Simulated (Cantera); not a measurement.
Source: NASA polynomial tables (part measured, part estimated), evaluated in Cantera. Values are per mole of reaction as written; species without (g) are pure solids or liquids, kept so even where they would boil at 1 bar.

Problem. Between 998 and 1198 K, where is each reaction favourable under standard conditions?
- 3 Cu2O + O3(g) ⇌ 6 CuO
- 4 CuO ⇌ O2(g) + 2 Cu2O
- 2 F(g) + CuO ⇌ CuF2 + O(g)

Solution. 
- 3 Cu2O + O3(g) ⇌ 6 CuO: ΔG° is -323 kJ at 998 K and -279 kJ at 1198 K; it stays negative (K > 1). ΔH° is -537 kJ and ΔS° -215 J/K at 1198 K.
- 4 CuO ⇌ O2(g) + 2 Cu2O: ΔG° is 75 kJ at 998 K and 37 kJ at 1198 K; it stays positive (K < 1). ΔH° is 262 kJ and ΔS° 188 J/K at 1198 K.
- 2 F(g) + CuO ⇌ CuF2 + O(g): ΔG° is -173 kJ at 998 K and -155 kJ at 1198 K; it stays negative (K > 1). ΔH° is -228 kJ and ΔS° -61 J/K at 1198 K.
